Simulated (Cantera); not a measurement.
**Equilibrium for thermal oxidation and active oxidation of silicon: Si + CO2 + N2**

Charge: 1 mol Si, a varied amount of CO2, 340 mol N2, at 128 Torr.

Method: chemical equilibrium by Gibbs-energy minimisation in Cantera with the NASA 1993 tables (ideal gas, pure condensed phases). Candidate condensed phases: C, Si, SiC, SiO2, Si2N2O, Si3N4; 34 gas species. Mutual solubility and eutectic melting of coexisting phases are not modelled. The tables hold silica as quartz up to 1696 K and as liquid above; real silica turns to tridymite and cristobalite and melts near 1996 K. Rates play no part.

Problem. Map the stable condensed phases over T = 1623, 1648, 1673, 1698, 1723, 1748, 1773, 1798, 1823 K and n(CO2) in mol = 0.026, 0.04, 0.062, 0.096, 0.15, 0.23, 0.35, 0.54, 0.84, 1.3, 2, 3.1, 4.7.

Solution. 
```
T in K \ n(CO2) in mol
         0.026  0.04 0.062 0.096  0.15  0.23  0.35  0.54  0.84   1.3     2   3.1   4.7
   1823      A     A     A     A     A     A     A     B     C     D     D     D     D
   1798      A     A     A     A     A     A     B     B     C     D     D     D     D
   1773      A     A     A     A     B     B     B     B     C     D     D     D     D
   1748      A     A     A     B     B     B     B     C     C     D     D     D     D
   1723      A     A     B     B     B     B     B     C     C     D     D     D     D
   1698      B     B     B     B     B     B     B     C     C     D     D     D     D
   1673      B     B     B     B     B     B     B     C     E     E     D     D     D
   1648      B     B     B     B     B     B     B     C     E     E     D     D     D
   1623      B     B     B     B     B     B     B     C     E     E     D     D     D
```
A: Si3N4; B: Si2N2O + Si3N4; C: Si2N2O; D: SiO2; E: SiO2 + Si2N2O.
